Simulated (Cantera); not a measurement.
Feed: 1 mol C₂F₆, held at 2748 K and 90.0 Torr.

Cantera equilibrium calculation (NASA polynomials, part measured and part estimated; ideal gas, pure solids and liquids). Candidate condensed phases: C; 13 gas species. The feed counts by its element totals alone. The tables' values for C₂F₄ are old estimates; treat these amounts as uncertain. Gases not in the tables: C₂F₆ and larger saturated fluorocarbons. The numbers say what is thermodynamically allowed, not how fast it happens.

Base state: F 0.468, CF₂ 0.458, CF₄ 0.0362, CF 0.0227, CF₃ 0.0147, C₂F₂ 8.78e-5, C₃ 5.69e-5, C 2.29e-5 (mole fractions); condensed: gas only.

Q: What changes in the equilibrium state with this change: pressure from 90.0 Torr to 0.00900 Torr?

A: 
| species | before | after |
|---|---|---|
| F | 0.468 | 0.824 |
| C | 2.29e-5 | 0.0989 |
| C₃ | 5.69e-5 | 0.0456 |
| CF₂ | 0.458 | 6.12e-5 |
| CF₄ | 0.0362 | <1e-9 |
| CF₃ | 0.0147 | <1e-9 |
| C₂ | 7.37e-6 | 0.0137 |
| CF | 0.0227 | 0.0173 |
| C₂F₂ | 8.78e-5 | 5.06e-9 |
| C₂F₄ | 1.48e-5 | <1e-9 |
| C₄ | 6.57e-8 | 2.27e-5 |
| C₅ | 2.52e-7 | 3.75e-5 |
